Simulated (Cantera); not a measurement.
An isothermal, constant-pressure homogeneous reactor starts with CH3OH : O2 : N2 = 0.0022 : 0.029 : 1 (molar parts), at 1348 K and 140000 Pa.

Computed with Cantera and GRI-Mech 3.0 (53 species, 325 reactions). GRI-Mech 3.0 was tuned for natural gas; its chemistry of methanol as a main component is partial and can be far from experiment.

x: mole fraction; the columns are a selection and need not sum to one.

```
t (s)      x CH3OH    x O2      x O    x H2O2     x NO   x CH2O
--------  --------  ------  -------  --------  -------  -------
0.000700   0.00208  0.0281        ?   3.85e-7   <1e-12  4.64e-5
0.00259   5.40e-11  0.0256        ?   1.57e-7  1.34e-8  1.32e-9
0.00956     <1e-12  0.0250        ?   2.24e-8  1.02e-7   <1e-12
0.0353      <1e-12  0.0249        ?   3.11e-9  1.37e-7   <1e-12
0.131       <1e-12  0.0249        ?  3.81e-10  1.49e-7   <1e-12
0.483       <1e-12  0.0249        ?  8.99e-11  1.53e-7   <1e-12
1.78        <1e-12  0.0249  5.49e-8  6.23e-11  1.53e-7   <1e-12
6.59        <1e-12  0.0249  5.48e-8  6.22e-11  1.54e-7   <1e-12
24.4        <1e-12  0.0249  5.48e-8  6.22e-11  1.58e-7   <1e-12
90.0        <1e-12  0.0249  5.48e-8  6.22e-11  1.71e-7   <1e-12
```

Fill in the missing entries.


- 0.000700, x O: 9.84e-8
- 0.00259, x O: 0.000347
- 0.00956, x O: 3.21e-5
- 0.0353, x O: 3.23e-6
- 0.131, x O: 3.48e-7
- 0.483, x O: 7.96e-8
